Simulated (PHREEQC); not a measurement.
PHREEQC input (ion-association model, wateq4f.dat):

```
SOLUTION_MASTER_SPECIES
  An  An-  0  An  62.0  # stands for a non-complexing anion
SOLUTION_SPECIES
  An- = An-
    -log_k 0
    -gamma 3.0 0
PHASES
  Fix_H+
    H+ = H+
    -log_k 0
SOLUTION 1
  temp 25
  units mmol/kgw
  pH 7 charge
  Cl 20.2
  Cu(2) 6.5
  Ni 3.6
  Na 100
  An 100
END
SELECTED_OUTPUT 1
  -reset false
  -pH true
  -pe true
  -ionic_strength true
  -water true
  -totals Cl Cu Na Ni Cu(1) Cu(2)
  -molalities Hfo_wOH Hfo_wOH2+ Hfo_wO- Hfo_sOH Hfo_sOH2+ Hfo_sO- Hfo_sONi+ Hfo_wONi+ Hfo_sOCu+ Hfo_wOCu+
  -saturation_indices Tenorite Atacamite Ni(OH)2 Halite
USER_PUNCH 1
  -headings sigma psi
  10 PUNCH EDL("sigma", "Hfo"), EDL("psi", "Hfo")
PRINT
  -reset false
USE solution 1
SURFACE 1
  Hfo_wOH 0.00539326 600 2.4
  Hfo_sOH 0.000134831
EQUILIBRIUM_PHASES 1
  Fix_H+ -4 HAn 10
    -force_equality true
  O2(g) -0.68 10
END
# ... the last block is repeated for the other 16 points of pH, with NaOH or the acid as the point needs
```

Selected output (columns that matter, 15 of 17 rows; pH added in front):

```
pH	mu	Cl	Cu	Na	Ni	m_Hfo_wOH	m_Hfo_wOH2+	m_Hfo_wO-	si_Tenorite	si_Atacamite	si_Ni(OH)2	si_Halite	sigma	psi
4	0.13154	0.0202	0.0061699	0.1	0.0035997	0.00057757	0.0046034	1.6601e-06	-2.2715	-2.472	-5.7172	-4.5246	0.3314	0.1413
4.38	0.12935	0.0202	0.0055189	0.1	0.0035993	0.00094223	0.0035949	5.6576e-06	-1.5579	-1.4238	-4.9553	-4.5231	0.30649	0.13774
4.75	0.1256	0.0202	0.004257	0.10015	0.0035983	0.0011789	0.0020882	1.5246e-05	-0.9273	-0.5307	-4.2119	-4.5197	0.28937	0.13557
5.12	0.12439	0.020199	0.0030077	0.10267	0.0035964	0.0011417	0.00085533	3.4914e-05	-0.3378	0.2793	-3.471	-4.5076	0.28923	0.13579
5.88	0.12294	0.020198	0.0017479	0.10488	0.0035916	0.00058194	6.324e-05	0.00012268	0.9317	2.0593	-1.9503	-4.4969	0.31498	0.14043
6.25	0.12259	0.020198	0.0015313	0.10539	0.0035888	0.00035086	1.5478e-05	0.0001822	1.5629	2.952	-1.2103	-4.4945	0.32249	0.1417
6.62	0.12233	0.020198	0.001478	0.106	0.0035835	0.00022057	4.2038e-06	0.00026514	2.1338	3.724	-0.4708	-4.4916	0.32011	0.14138
7	0.12216	0.020198	0.0015692	0.10681	0.0035695	0.00015612	1.3629e-06	0.00040971	2.6149	4.3065	0.2875	-4.488	0.30505	0.13896
7.38	0.12208	0.020198	0.0017986	0.10784	0.0035319	0.00012225	5.3827e-07	0.00063609	2.9974	4.6917	1.0426	-4.4837	0.27697	0.13406
7.75	0.12201	0.020198	0.0021809	0.10914	0.0034262	0.00010265	2.5883e-07	0.00093265	3.2785	4.884	1.7686	-4.4783	0.23853	0.1265
8.12	0.12186	0.020198	0.0027924	0.11077	0.0031322	8.8125e-05	1.4067e-07	0.0012647	3.478	4.9132	2.4675	-4.4717	0.19499	0.11635
8.88	0.12081	0.020198	0.004765	0.11511	0.0016788	5.3159e-05	3.559e-08	0.001819	3.7493	4.6966	3.6935	-4.4537	0.12304	0.093718
9.25	0.1203	0.020198	0.005579	0.11693	0.0010373	3.7555e-05	1.6098e-08	0.0020071	3.8197	4.4679	4.1669	-4.4462	0.098879	0.083286
9.62	0.12004	0.020198	0.0060454	0.11822	0.00071848	2.6321e-05	7.3276e-09	0.0021659	3.8549	4.1686	4.5611	-4.4411	0.078348	0.072486
10	0.12007	0.020198	0.0062442	0.1192	0.00067368	2.0121e-05	3.987e-09	0.0023262	3.8689	3.8167	4.832	-4.4375	0.057282	0.058742
```

Along this series the solution becomes supersaturated in solids that the run did not let form, among them Tenorite, Atacamite, Ni(OH)2. The database's constant for dissolved Cu(OH)2 is higher than later reviews accept.
